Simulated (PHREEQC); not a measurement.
PHREEQC input (ion-association model, phreeqc.dat):

```
SOLUTION 1
  temp 25
  units mol/kgw
  pH 7 charge
  S(6) 0.0016
  Cu(2) 0.1266
  Cl 0.35
  F 0.00155
  Na 0.10155
END
```

Output (species under 1e-12 mol/kgw left out):

```
Initial solution 1.

-----------------------------Solution composition------------------------------

	Elements           Molality       Moles

	Cl                3.500e-01   3.500e-01
	Cu(2)             1.266e-01   1.266e-01
	F                 1.550e-03   1.550e-03
	Na                1.015e-01   1.015e-01
	S(6)              1.600e-03   1.600e-03

----------------------------Description of solution----------------------------

                                       pH  =   4.331      Charge balance
                                       pe  =   4.000
    Specific Conductance (µS/cm,  25°C)  = 27562
                        Density (g/cm³)  =   1.01639
                               Volume (L)  =   1.00647
                        Activity of water  =   0.991
                 Ionic strength (mol/kgw)  =   4.281e-01
                       Mass of water (kg)  =   1.000e+00
                 Total alkalinity (eq/kg)  =  -1.729e-16
                       Temperature (°C)  =  25.00
                  Electrical balance (eq)  =  -8.095e-16
 Percent error, 100*(Cat-|An|)/(Cat+|An|)  =  -0.00
                               Iterations  =   9
                                  Total H  = 1.110126e+02
                                  Total O  = 5.551272e+01

----------------------------Distribution of species----------------------------

                                               Log       Log       Log    mole V
   Species          Molality    Activity  Molality  Activity     Gamma  cm³/mol

   H+              6.070e-05   4.672e-05    -4.217    -4.331    -0.114      0.00
   OH-             3.327e-10   2.146e-10    -9.478    -9.668    -0.190     -3.05
   H2O             5.551e+01   9.906e-01     1.744    -0.004     0.000     18.07
Cl            3.500e-01
   Cl-             3.239e-01   2.139e-01    -0.490    -0.670    -0.180     18.64
   CuCl+           2.291e-02   1.516e-02    -1.640    -1.819    -0.179      1.52
   CuCl2           1.578e-03   1.741e-03    -2.802    -2.759     0.043     31.02
   CuCl3-          1.998e-06   1.322e-06    -5.699    -5.879    -0.179     (0)
   CuCl4-2         6.235e-09   1.417e-09    -8.205    -8.849    -0.643     (0)
Cu(2)         1.266e-01
   Cu+2            1.008e-01   2.633e-02    -0.997    -1.580    -0.583    -25.50
   CuCl+           2.291e-02   1.516e-02    -1.640    -1.819    -0.179      1.52
   CuCl2           1.578e-03   1.741e-03    -2.802    -2.759     0.043     31.02
   CuSO4           7.812e-04   8.621e-04    -3.107    -3.064     0.043     13.09
   CuF+            4.402e-04   3.217e-04    -3.356    -3.493    -0.136     (0)
   Cu2(OH)2+2      4.781e-05   1.363e-05    -4.320    -4.865    -0.545     (0)
   CuOH+           8.438e-06   5.582e-06    -5.074    -5.253    -0.179     (0)
   CuCl3-          1.998e-06   1.322e-06    -5.699    -5.879    -0.179     (0)
   Cu(OH)2         2.241e-07   2.473e-07    -6.650    -6.607     0.043     (0)
   CuCl4-2         6.235e-09   1.417e-09    -8.205    -8.849    -0.643     (0)
F             1.550e-03
   F-              1.041e-03   6.716e-04    -2.982    -3.173    -0.190     -0.73
   CuF+            4.402e-04   3.217e-04    -3.356    -3.493    -0.136     (0)
   HF              4.264e-05   4.705e-05    -4.370    -4.327     0.043     12.50
   NaF             2.557e-05   2.822e-05    -4.592    -4.549     0.043      7.26
   HF2-            1.659e-07   1.212e-07    -6.780    -6.916    -0.136     22.65
Na            1.015e-01
   Na+             1.014e-01   7.303e-02    -0.994    -1.136    -0.143     -0.69
   NaSO4-          8.378e-05   5.871e-05    -4.077    -4.231    -0.154     19.57
   NaF             2.557e-05   2.822e-05    -4.592    -4.549     0.043      7.26
S(6)          1.600e-03
   CuSO4           7.812e-04   8.621e-04    -3.107    -3.064     0.043     13.09
   SO4-2           7.340e-04   1.604e-04    -3.134    -3.795    -0.661     16.86
   NaSO4-          8.378e-05   5.871e-05    -4.077    -4.231    -0.154     19.57
   HSO4-           9.969e-07   7.285e-07    -6.001    -6.138    -0.136     40.83

------------------------------Saturation indices-------------------------------

  Phase               SI** log IAP   log K(298 K,   1 atm)

  H2(g)           -16.71    -19.81   -3.10  H2
  H2O(g)           -1.51     -0.00    1.50  H2O
  Halite           -3.38     -1.81    1.57  NaCl
  O2(g)           -49.87    -52.77   -2.89  O2

**For a gas, SI = log10(fugacity). Fugacity = pressure * phi / 1 atm.
  For ideal gases, phi = 1.
```

No solid was allowed to form. Species that the database lacks are ignored. Rows of some solids may be left out of the saturation table. The pe isn't typed and stays at its default of 4, so the indices of metals, sulfur and redox gases mean little. The printed conductance leaves out ions that have no diffusion coefficient in the database.
